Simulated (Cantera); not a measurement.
A perfectly stirred reactor is fed with C₂H₆ : O₂ : N₂ = 1 : 2.33 : 8.77 (molar parts), equivalence ratio 1.5, at 100000 Pa; it is adiabatic with a 673 K inlet, and is followed from long to short residence time, starting on the burning branch (τ in s: 0.067, 0.035, 0.019, 0.01, 0.0053, 0.0028, 0.0015, 0.00079, 0.00042, 0.00022, 0.00012, 6.3e-05, 3.4e-05).

Model: GRI-Mech 3.0 (53 species, 325 reactions), integrated in Cantera.

One state of this run: T (K) = 2204; x C₂H₆ = 9.07e-7; x O₂ = 0.000119; x H₂O = 0.148; x O = 5.07e-5; x H = 0.00390; x C₂H = 6.15e-8; x N₂O = 2.08e-8. x: mole fraction; the columns are a selection and need not sum to one.

**Question.** Which value of τ (s) does it belong to?
A) 0.010
B) 0.00042
C) 0.035
D) 0.00012

**Answer.** C, 0.035
